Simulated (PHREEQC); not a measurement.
# Hard or scaling water (model solution)

Dissolve 0.096 mol SrCl2 and 0.013 mol Na2SO4 per kg of water at 25 °C. Closed to the air; pH follows from the charge balance.

Computed with PHREEQC (ion-association model, phreeqc.dat).

No solid was allowed to form.

Estimate the ionic strength.

ionic strength 0.299 mol/kgw.

In which forms is Sr present?

Sr+2 93 %, SrSO4 7.2 % of the Sr.

Saturation is exceeded, for instance for Celestite; the values hold only as long as no solid forms. Species that the database lacks are ignored.
